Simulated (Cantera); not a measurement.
Feed: 1 mol Si, 4.3 mol HBr, held at 1498 K and 7.50 Torr.

Cantera equilibrium calculation (NASA polynomials, part measured and part estimated; ideal gas, pure solids and liquids). Candidate condensed phases: Br₂, Si; 19 gas species. The tables' values for SiBr₃, SiBr are old estimates; treat these amounts as uncertain. Kinetics and transport are ignored.

Base state: HBr 0.489, H₂ 0.259, SiBr₂ 0.212, Br 0.0167, SiBr₃ 0.0111, SiBr₄ 0.0111, SiHBr₃ 0.000378, H 8.75e-5 (mole fractions); condensed: gas only.

Q: What changes in the equilibrium state with this change: temperature from 1498 K to 1425 K?

A: 
```tsv
species	before	after
HBr	0.489	0.473
H₂	0.259	0.279
SiBr₂	0.212	0.197
SiBr₄	0.0111	0.0274
Br	0.0167	0.00828
SiBr₃	0.0111	0.0148
SiBr	2.77e-5	9.91e-6
H	8.75e-5	3.60e-5
```
The tables' values for SiBr₃ are old estimates; treat these amounts as uncertain.

Q: What changes in the equilibrium state with this change: HBr from 4.3 to 1.6 mol?

A: 
```csv
species,before,after
H₂,0.259,0.383
SiBr₂,0.212,0.361
HBr,0.489,0.238
SiBr₄,0.0111,0.00304
Br,0.0167,0.00670
SiBr₃,0.0111,0.00759
Br₂,3.19e-5,5.13e-6
SiBr,2.77e-5,0.000118
SiH₂Br₂,6.19e-6,1.56e-5
H,8.75e-5,0.000106
"Si(s), mol",0,0.406
```
